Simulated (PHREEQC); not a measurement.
Make-up at 25 °C: 0.17 mol/kgw FeSO4, 0.014 mol/kgw CuCl2 and 0.2 mol/kgw H2SO4. Closed to the air; pH follows from the charge balance.

The numbers come from PHREEQC with the ion-association model, wateq4f.dat.

Question: Give the saturation index SI = log(IAP/K) of Melanterite (FeSO4:7H2O), Chalcanthite (CuSO4:5H2O), before anything precipitates. Which could form?

Answer: Melanterite -1.40; Chalcanthite -1.93. All of them are undersaturated. (pH 0.96.)
